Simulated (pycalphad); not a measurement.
All values are pycalphad results on the COST 507 light-alloy database (1999) (1 atm), not direct measurements. The data set is of 1999 and partly superseded. Kinetics are ignored, which matters at the lower temperatures.

Molar enthalpy of Cu-30.4Si (wt.%) in equilibrium (SER reference):

```csv
T (K),H (kJ/mol),phases
2350,78.90,LIQUID
2250,75.97,LIQUID
2150,73.04,LIQUID
2050,70.11,LIQUID
1950,67.18,LIQUID
1850,64.25,LIQUID
1750,61.32,LIQUID
1650,58.39,LIQUID
1550,55.45,LIQUID
1450,52.51,LIQUID
1400,51.04,LIQUID
1350,49.57,LIQUID
1250,39.10,LIQUID + DIAMOND_A4
1150,31.90,LIQUID + DIAMOND_A4
1050,20.84,CU19SI6_ETA + DIAMOND_A4
1000,19.46,CU19SI6_ETA + DIAMOND_A4
950,18.10,CU19SI6_ETA + DIAMOND_A4
850,15.40,CU19SI6_ETA + DIAMOND_A4
750,12.74,CU19SI6_ETA + DIAMOND_A4
650,10.14,CU19SI6_ETA + DIAMOND_A4
550,7.60,CU19SI6_ETA + DIAMOND_A4
```

Cooling from 1350 K to 1050 K, across the freezing range, releases 28.7 kJ/mol, or 626 J/g. The slope is 29 J/(mol K) in the liquid and 28 J/(mol K) just below the solidus, where it includes any heat of precipitation. Liquidus 1338 K, solidus 1074 K. Changes were sought between steps of 50 K, so a narrower field can be missed.

Database names, with the compositions (at.%) that they take in these runs: CU19SI6_ETA: Cu 76 Si 24. DIAMOND_A4 is diamond (Si).
